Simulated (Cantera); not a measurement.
A perfectly stirred reactor is fed with 1.28 % C₂H₄, 0.354 % O₂, 98.4 % N₂, at 0.602 atm; it is held at 950 K, and followed from long to short residence time.

Computed with Cantera and GRI-Mech 3.0 (53 species, 325 reactions). GRI-Mech 3.0 was tuned for natural gas; its chemistry of ethylene as a main component is partial and can be far from experiment. GRI-Mech 3.0 stops at C3 and has no aromatics, soot or wall deposition, so with more carbon than oxygen in the feed, carbon stays in small species such as C2H2 where larger ones or solid carbon would form.

**Question.** Predict: x(C₂H₄) at τ = 8.40 s; x(O₂) at τ = 8.40 s; x(CH₄) at τ = 8.40 s; x(CH₃) at τ = 8.40 s; x(H) at τ = 8.40 s; x(C₂H₄) at τ = 55.0 ms; x(O₂) at τ = 55.0 ms; x(CH₄) at τ = 55.0 ms; x(CH₃) at τ = 55.0 ms; x(H) at τ = 55.0 ms.

**Answer.** 
```
Item                      Result
----------------------  --------
x(C₂H₄) at τ = 8.40 s    0.00842
x(O₂) at τ = 8.40 s     0.000124
x(CH₄) at τ = 8.40 s     0.00154
x(CH₃) at τ = 8.40 s     9.76e-7
x(H) at τ = 8.40 s       5.62e-8
x(C₂H₄) at τ = 55.0 ms    0.0109
x(O₂) at τ = 55.0 ms     0.00149
x(CH₄) at τ = 55.0 ms   0.000140
x(CH₃) at τ = 55.0 ms    5.96e-6
x(H) at τ = 55.0 ms      6.23e-7
```
